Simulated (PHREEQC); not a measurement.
Part of a PHREEQC output (ion-association model, phreeqc.dat) (species under 1e-09 mol/kgw left out):

```
Initial solution 1.

-----------------------------Solution composition------------------------------

	Elements           Molality       Moles

	C(4)              4.373e-02   4.373e-02  Equilibrium with CO2(g)
	F                 1.646e-01   1.646e-01
	N(-3)             1.600e-01   1.600e-01
	P                 1.000e-01   1.000e-01
	Si                1.600e-04   1.600e-04

----------------------------Description of solution----------------------------

                                       pH  =   2.838      Charge balance
                                       pe  =   4.000
    Specific Conductance (µS/cm,  15°C)  = 11676
                        Density (g/cm³)  =   1.00772
                               Volume (L)  =   1.00995
                        Activity of water  =   0.992
                 Ionic strength (mol/kgw)  =   1.620e-01
                       Mass of water (kg)  =   1.000e+00
                 Total alkalinity (eq/kg)  =  -1.046e-01
                       Total CO2 (mol/kg)  =   4.373e-02
                       Temperature (°C)  =  15.00
                  Electrical balance (eq)  =  -3.700e-13
 Percent error, 100*(Cat-|An|)/(Cat+|An|)  =  -0.00
                               Iterations  =  13
                                  Total H  = 1.119564e+02
                                  Total O  = 5.599369e+01

----------------------------Distribution of species----------------------------

                                               Log       Log       Log    mole V
   Species          Molality    Activity  Molality  Activity     Gamma  cm³/mol

   H+              1.797e-03   1.452e-03    -2.746    -2.838    -0.092      0.00
   H2O             5.551e+01   9.923e-01     1.744    -0.003     0.000     18.03
C(4)          4.373e-02
   CO2             4.366e-02   4.532e-02    -1.360    -1.344     0.016     33.93
   (CO2)2          2.560e-05   2.658e-05    -4.592    -4.576     0.016     67.86
   HCO3-           1.550e-05   1.181e-05    -4.810    -4.928    -0.118     24.51
F             1.646e-01
   HF              7.475e-02   7.759e-02    -1.126    -1.110     0.016     11.97
   F-              5.842e-02   4.249e-02    -1.233    -1.372    -0.138     -1.19
   HF2-            1.522e-02   1.156e-02    -1.818    -1.937    -0.120     21.81
   SiF6-2          1.600e-04   5.211e-05    -3.796    -4.283    -0.487     43.05
N(-3)         1.600e-01
   NH4+            1.600e-01   1.128e-01    -0.796    -0.948    -0.152     17.83
   NH3             2.051e-08   2.129e-08    -7.688    -7.672     0.016     23.89
P             1.000e-01
   H2PO4-          8.781e-02   6.691e-02    -1.056    -1.175    -0.118     33.90
   H3PO4           1.218e-02   1.265e-02    -1.914    -1.898     0.016     46.78
   HPO4-2          8.288e-06   2.700e-06    -5.082    -5.569    -0.487      8.23
Si            1.600e-04
   SiF6-2          1.600e-04   5.211e-05    -3.796    -4.283    -0.487     43.05

------------------------------Saturation indices-------------------------------

  Phase               SI** log IAP   log K(288 K,   1 atm)

  Chalcedony      -11.63    -15.30   -3.67  SiO2
  CO2(g)           -0.00     -1.34   -1.34  CO2	 Pressure   1.0 atm, phi 0.994
  H2(g)           -13.71    -16.78   -3.07  H2
  H2O(g)           -1.77     -0.00    1.77  H2O
  NH3(g)           -9.69     -7.67    2.01  NH3
  O2(g)           -59.35    -62.16   -2.81  O2
  Quartz          -11.17    -15.30   -4.13  SiO2
  SiO2(a)         -12.50    -15.30   -2.80  SiO2

**For a gas, SI = log10(fugacity). Fugacity = pressure * phi / 1 atm.
  For ideal gases, phi = 1.
```

Q: What share of the F does its main species hold, and what mean charge does dissolved F carry?

A: HF holds 45 % of the F; over all its species the charge per F is -0.45.

Precipitation was switched off in this run. Carbamate, which ammonia and carbonate form, is missing from the database. SiF6-2 is the database's only silicon fluoride. Rows of some solids may be left out of the saturation table. The pe isn't typed and stays at its default of 4, so the indices of metals, sulfur and redox gases mean little. The printed conductance leaves out ions that have no diffusion coefficient in the database. Solids whose constants lack an enthalpy keep their 25 °C log K in the table.
